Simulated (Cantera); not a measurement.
Cantera run:

```python
import numpy as np
import cantera as ct

gas_names = """
    O3 N2O
""".split()
cond_names = """
    CrN(s) Cr2N(s)
""".split()


# ... load() reads the species with a 1 bar reference pressure and builds the phases ...
species = {s.name: s for s in load("nasa_gas.yaml", gas_names) + load("nasa_condensed.yaml", cond_names)}
# Each term lists the table entries of one substance; the one whose range holds T is used.
reactions = {
    'O3(g) + 12 CrN = 3 N2O(g) + 6 Cr2N':
        [(-1, ['O3']), (-12, ['CrN(s)']), (3, ['N2O']), (6, ['Cr2N(s)'])],
}


def pick(names, T):
    return next(species[n] for n in names if species[n].thermo.min_temp <= T <= species[n].thermo.max_temp)


results = []
for label, terms in reactions.items():
    print(label)
    print("     T/K   dH/kJ  dS/(J/K)   dG/kJ   log10 K")
    for T in [373, 398, 423, 448, 473, 498, 523, 548, 573, 598]:
        used = [(nu, pick(names, T)) for nu, names in terms]
        dH = sum(nu * s.thermo.h(T) for nu, s in used) / 1e6
        dS = sum(nu * s.thermo.s(T) for nu, s in used) / 1e3
        dG = dH - T * dS / 1e3
        logK = -dG * 1e6 / (ct.gas_constant * T * np.log(10))
        results.append((label, T, dH, dS, dG, logK, [s.name for _, s in used]))
        print(f"{T:8g} {dH:8.1f} {dS:8.1f} {dG:8.1f} {logK:8.2f}")
```

It prints:

```
O3(g) + 12 CrN = 3 N2O(g) + 6 Cr2N
     T/K   dH/kJ  dS/(J/K)   dG/kJ   log10 K
     373    749.2    339.3    622.6   -87.19
     398    747.2    334.3    614.2   -80.61
     423    745.6    330.2    605.9   -74.82
     448    744.1    327.0    597.7   -69.68
     473    742.9    324.3    589.5   -65.10
     498    741.8    322.0    581.5   -60.99
     523    740.8    320.1    573.4   -57.27
     548    740.0    318.4    565.4   -53.90
     573    739.2    317.0    557.5   -50.82
     598    738.4    315.8    549.6   -48.01
```

Source: NASA polynomial tables (part measured, part estimated), evaluated in Cantera. Condensed species are held in their standard states even where they would react or evaporate.
